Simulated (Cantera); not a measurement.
An adiabatic, constant-volume homogeneous reactor starts with C₂H₄ : O₂ : N₂ = 1 : 6.67 : 25.1 (molar parts), equivalence ratio 0.45, at 1450 K and 10.0 bar. Integrator tolerance rtol = 1e-08.

Cantera simulation using GRI-Mech 3.0 (53 species, 325 reactions); the numbers are that mechanism's predictions, not measurements. GRI-Mech 3.0 was tuned for natural gas; its chemistry of ethylene as a main component is partial and can be far from experiment.

What does this change do: 0.089 parts H2 added?


| quantity | before | after |
|---|---|---|
| time of steepest temperature rise | 10.8 µs | 8.43 µs |
| temperature at 0.300 s | 2641 K | 2653 K |
| equilibrium temperature | 2641 K | 2653 K |
| x(C₂H₄) at 0.300 s | <1e-12 (gas-phase equilibrium <1e-12) | <1e-12 (gas-phase equilibrium <1e-12) |
| x(O₂) at 0.300 s | 0.101 (gas-phase equilibrium 0.101) | 0.0991 (gas-phase equilibrium 0.0991) |
| x(CH₂CO) at 0.300 s | <1e-12 (gas-phase equilibrium <1e-12) | <1e-12 (gas-phase equilibrium <1e-12) |
| x(CH₄) at 0.300 s | <1e-12 (gas-phase equilibrium <1e-12) | <1e-12 (gas-phase equilibrium <1e-12) |
| x(NO) at 0.300 s | 0.0197 (gas-phase equilibrium 0.0197) | 0.0199 (gas-phase equilibrium 0.0199) |
| x(NO₂) at 0.300 s | 4.51e-5 (gas-phase equilibrium 4.51e-5) | 4.48e-5 (gas-phase equilibrium 4.48e-5) |
| x(N₂O) at 0.300 s | 4.59e-6 (gas-phase equilibrium 4.59e-6) | 4.65e-6 (gas-phase equilibrium 4.65e-6) |

What does this change do: pressure from 10.0 bar to 1.00 bar?


```json
[
 {"quantity": "time of steepest temperature rise", "before": "10.8 µs", "after": "52.5 µs"},
 {"quantity": "temperature at 0.300 s", "before": "2641 K", "after": "2569 K"},
 {"quantity": "equilibrium temperature", "before": "2641 K", "after": "2569 K"},
 {"quantity": "x(C₂H₄) at 0.300 s", "before": "<1e-12 (gas-phase equilibrium <1e-12)", "after": "<1e-12 (gas-phase equilibrium <1e-12)"},
 {"quantity": "x(O₂) at 0.300 s", "before": "0.101 (gas-phase equilibrium 0.101)", "after": "0.101 (gas-phase equilibrium 0.101)"},
 {"quantity": "x(CH₂CO) at 0.300 s", "before": "<1e-12 (gas-phase equilibrium <1e-12)", "after": "<1e-12 (gas-phase equilibrium <1e-12)"},
 {"quantity": "x(CH₄) at 0.300 s", "before": "<1e-12 (gas-phase equilibrium <1e-12)", "after": "<1e-12 (gas-phase equilibrium <1e-12)"},
 {"quantity": "x(NO) at 0.300 s", "before": "0.0197 (gas-phase equilibrium 0.0197)", "after": "0.0176 (gas-phase equilibrium 0.0176)"},
 {"quantity": "x(NO₂) at 0.300 s", "before": "4.51e-5 (gas-phase equilibrium 4.51e-5)", "after": "1.35e-5 (gas-phase equilibrium 1.35e-5)"},
 {"quantity": "x(N₂O) at 0.300 s", "before": "4.59e-6 (gas-phase equilibrium 4.59e-6)", "after": "1.28e-6 (gas-phase equilibrium 1.28e-6)"}
]
```
